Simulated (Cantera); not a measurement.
## Adiabatic ignition

An adiabatic, constant-volume homogeneous reactor starts with 2.84 % C2H4, 10.5 % O2, 86.6 % N2, at 1775 K and 10.0 bar.

Model: GRI-Mech 3.0 (53 species, 325 reactions), integrated in Cantera. GRI-Mech 3.0 was tuned for natural gas; its chemistry of ethylene as a main component is partial and can be far from experiment.

| t (s) | T (K) | P (bar) | x C2H4 | x O2 | x CO2 | x CH2O | x C2H | x HO2 |
|---|---|---|---|---|---|---|---|---|
| 2.00e-6 | 1828 | 10.4 | 0.0193 | 0.0958 | 0.000333 | 0.00100 | 2.50e-6 | 0.000676 |
| 8.89e-6 | 2709 | 15.5 | <1e-12 | 0.0268 | 0.0364 | 3.55e-10 | <1e-12 | 1.00e-5 |
| 3.95e-5 | 2821 | 16.1 | <1e-12 | 0.0231 | 0.0440 | 1.55e-10 | <1e-12 | 8.14e-6 |
| 0.000175 | 2812 | 16.0 | <1e-12 | 0.0212 | 0.0441 | 1.56e-10 | <1e-12 | 7.46e-6 |
| 0.000780 | 2800 | 15.9 | <1e-12 | 0.0189 | 0.0440 | 1.58e-10 | <1e-12 | 6.70e-6 |
| 0.00346 | 2799 | 15.9 | <1e-12 | 0.0187 | 0.0440 | 1.58e-10 | <1e-12 | 6.64e-6 |
| 0.0154 | 2799 | 15.9 | <1e-12 | 0.0187 | 0.0440 | 1.58e-10 | <1e-12 | 6.64e-6 |
| 0.0684 | 2799 | 15.9 | <1e-12 | 0.0187 | 0.0440 | 1.58e-10 | <1e-12 | 6.64e-6 |
| 0.304 | 2799 | 15.9 | <1e-12 | 0.0187 | 0.0440 | 1.58e-10 | <1e-12 | 6.64e-6 |
| 1.35 | 2799 | 15.9 | <1e-12 | 0.0187 | 0.0440 | 1.58e-10 | <1e-12 | 6.64e-6 |
| 6.00 | 2799 | 15.9 | <1e-12 | 0.0187 | 0.0440 | 1.58e-10 | <1e-12 | 6.64e-6 |
x: mole fraction; the columns are a selection and need not sum to one.

- time of steepest temperature rise = 2.64 µs
- temperature at 6.00 s = 2799 K
- equilibrium temperature = 2799 K
- x(C2H4) at 6.00 s = <1e-12 (gas-phase equilibrium <1e-12)
- x(O2) at 6.00 s = 0.0187 (gas-phase equilibrium 0.0187)
- x(CO2) at 6.00 s = 0.0440 (gas-phase equilibrium 0.0440)
